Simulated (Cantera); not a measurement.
Mixture: 11.2 % CH₃OH, 17.8 % O₂, 71.0 % N₂, equivalence ratio 0.95, at 0.987 atm, adiabatic and at constant pressure. Ignition delay is the time to a rise of 400 K.

Cantera simulation using GRI-Mech 3.0 (53 species, 325 reactions); the numbers are that mechanism's predictions, not measurements. GRI-Mech 3.0 was tuned for natural gas; its chemistry of methanol as a main component is partial and can be far from experiment.

Problem. At T0 = 1125 K, what is the delay, and which 6 reactions control it most (d ln τ / d ln k, from doubling and halving each rate constant)?

Solution. The delay is 36.8 ms.
```
reaction                          d ln τ / d ln k  faster rate
--------------------------------  ---------------  -----------
2 OH (+M) <=> H2O2 (+M)                     -0.32  shortens it
CH2O + HO2 <=> H2O2 + HCO                   -0.24  shortens it
CH3 + OH (+M) <=> CH3OH (+M)                -0.18  shortens it
CH2(S) + H2O (+M) <=> CH3OH (+M)            -0.14  shortens it
CH2O + O2 <=> HCO + HO2                     -0.08  shortens it
H + O2 <=> O + OH                           -0.07  shortens it
```
